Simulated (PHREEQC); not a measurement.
Part of a PHREEQC output (ion-association model, wateq4f.dat) (species under 1e-09 mol/kgw left out):

```
Initial solution 1.

-----------------------------Solution composition------------------------------

	Elements           Molality       Moles

	Cl                1.100e-01   1.100e-01
	F                 1.100e-03   1.100e-03
	K                 1.100e-01   1.100e-01

----------------------------Description of solution----------------------------

                                       pH  =   3.266      Charge balance
                                       pe  =   4.000
                        Activity of water  =   0.996
                 Ionic strength (mol/kgw)  =   1.107e-01
                       Mass of water (kg)  =   1.000e+00
                 Total alkalinity (eq/kg)  =  -1.100e-03
                       Temperature (°C)  =  31.00
                  Electrical balance (eq)  =  -3.335e-15
 Percent error, 100*(Cat-|An|)/(Cat+|An|)  =  -0.00
                               Iterations  =   7
                                  Total H  = 1.110135e+02
                                  Total O  = 5.550622e+01

----------------------------Distribution of species----------------------------

                                               Log       Log       Log    mole V
   Species          Molality    Activity  Molality  Activity     Gamma  cm³/mol

   H+              6.604e-04   5.414e-04    -3.180    -3.266    -0.086      0.00
   H2O             5.551e+01   9.962e-01     1.744    -0.002     0.000     18.10
Cl            1.100e-01
   Cl-             1.100e-01   8.301e-02    -0.959    -1.081    -0.122     (0)
F             1.100e-03
   F-              6.592e-04   4.956e-04    -3.181    -3.305    -0.124     (0)
   HF              4.376e-04   4.489e-04    -3.359    -3.348     0.011     (0)
   HF2-            1.184e-06   8.903e-07    -5.927    -6.050    -0.124     (0)
   H2F2            4.113e-07   4.219e-07    -6.386    -6.375     0.011     (0)
K             1.100e-01
   K+              1.100e-01   8.301e-02    -0.959    -1.081    -0.122     (0)

------------------------------Saturation indices-------------------------------

  Phase               SI** log IAP   log K(304 K,   1 atm)

  H2(g)           -14.53    -17.71   -3.18  H2
  H2O(g)           -1.36     -0.00    1.36  H2O
  O2(g)           -52.14    -55.07   -2.93  O2

**For a gas, SI = log10(fugacity). Fugacity = pressure * phi / 1 atm.
  For ideal gases, phi = 1.
```

Problem. What share of the F does its main species hold, and what mean charge does dissolved F carry?

Solution. F- holds 60 % of the F; over all its species the charge per F is -0.60.

Precipitation was switched off in this run. Complexes and solids missing from the database can't appear. Rows of some solids may be left out of the saturation table. The pe isn't typed and stays at its default of 4, so the indices of metals, sulfur and redox gases mean little.
